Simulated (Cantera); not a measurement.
A perfectly stirred reactor is fed with C2H6 : O2 : N2 = 1 : 4.61 : 32.2 (molar parts), equivalence ratio 0.76, at 200000 Pa; it is adiabatic with a 375 K inlet, and is followed from long to short residence time, starting on the burning branch (τ in s: 0.026, 0.011, 0.0045, 0.0019, 0.00079, 0.00033, 0.00014, 5.8e-05, 2.4e-05, 1e-05, 4.3e-06).

Cantera simulation using GRI-Mech 3.0 (53 species, 325 reactions); the numbers are that mechanism's predictions, not measurements.

x: mole fraction; the columns are a selection and need not sum to one.

| τ (s) | T (K) | x C2H6 | x O2 | x OH | x CH2 | x NO |
|---|---|---|---|---|---|---|
| 0.026 | 1463 | 8.46e-6 | 0.0295 | 0.000415 | 5.74e-8 | ? |
| 0.011 | 1454 | 1.55e-5 | 0.0300 | 0.000501 | 1.42e-7 | ? |
| 0.0045 | 1435 | 3.15e-5 | 0.0311 | 0.000564 | 3.46e-7 | ? |
| 0.0019 | 1386 | 9.16e-5 | 0.0345 | 0.000445 | 7.53e-7 | ? |
| 0.00079 | 375 | 0.0264 | 0.122 | <1e-12 | <1e-12 | <1e-12 |
| 0.00033 | 375 | 0.0264 | 0.122 | <1e-12 | <1e-12 | <1e-12 |
| 0.00014 | 375 | 0.0264 | 0.122 | <1e-12 | <1e-12 | <1e-12 |
| 5.8e-5 | 375 | 0.0264 | 0.122 | <1e-12 | <1e-12 | <1e-12 |
| 2.4e-5 | 375 | 0.0264 | 0.122 | <1e-12 | <1e-12 | <1e-12 |
| 1.0e-5 | 375 | 0.0264 | 0.122 | <1e-12 | <1e-12 | <1e-12 |
| 4.3e-6 | 375 | 0.0264 | 0.122 | <1e-12 | <1e-12 | <1e-12 |

What belongs in the gaps?


- 0.026, x NO: 2.39e-6
- 0.011, x NO: 2.03e-6
- 0.0045, x NO: 1.76e-6
- 0.0019, x NO: 9.57e-7
